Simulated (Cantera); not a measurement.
Input: 1 mol Pb, 0.52 mol CO, 0.49 mol NH3, equilibrated at 1000 K and 10000 Pa.

These are equilibrium values from Cantera (NASA tables, ideal gas, pure condensed phases), not measurements of a reactor. Candidate condensed phases: C, C6H6, C7H8, C8H18, H2O, Pb, PbO, PbO2, Pb3O4; 139 gas species. Equilibrium is a limit: real reactors are often held back by kinetics, nucleation or transport.

Base state: H2 0.486, CO 0.333, N2 0.166, H2O 0.00640, CO2 0.00628, CH4 0.00226, Pb 0.000162 (mole fractions); condensed: C(graphite) + Pb(l).

Problem. What changes in the equilibrium state with this change: NH3 from 0.49 to 0.29 mol?

Solution. 
```
species             before     after
----------------  --------  --------
CO                   0.333     0.452
H2                   0.486     0.393
N2                   0.166     0.134
CO2                0.00628    0.0116
Pb                0.000162  0.000162
CH4                0.00226   0.00148
H2O                0.00640   0.00703
C(graphite), mol    0.0154    0.0185
Pb(l), mol           1.000     1.000
```
